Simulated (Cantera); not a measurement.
Predominance diagram of Li at 1150 K against the partial pressures of O2 and Cl2 (log10, bar). Standard-state values (1 bar) from the NASA 1993 polynomials, evaluated with Cantera. Candidates: Li(l), LiCl(l), Li2O(s). Only these pure phases compete in this equilibrium. Not in the tables: the peroxide.

```
log p(Cl2) \ log p(O2)
        columns: -39, -37.2, -35.5, -33.7, -31.9, -30.1, -28.4, -26.6, -24.8, -23, -21.3, -19.5, -17.7, -16, -14.2, -12.4, -10.6, -8.9, -7.1, -5.3, -3.5, -1.8, 0
      1  A A A A A A A A A A A A A A A A A A A A A A A
   -3.5  A A A A A A A A A A A A A A A A A A A A A A A
     -8  A A A A A A A A A A A A A A A A A A A A A A A
  -12.5  A A A A A A A A A A A A A A A A A A A B B B B
    -17  A A A A A A A A A A A A A B B B B B B B B B B
  -21.5  A A A A A A A A B B B B B B B B B B B B B B B
    -26  A A A B B B B B B B B B B B B B B B B B B B B
  -30.5  B B B B B B B B B B B B B B B B B B B B B B B
    -35  B B B B B B B B B B B B B B B B B B B B B B B
```

A: LiCl(l); B: Li2O(s).
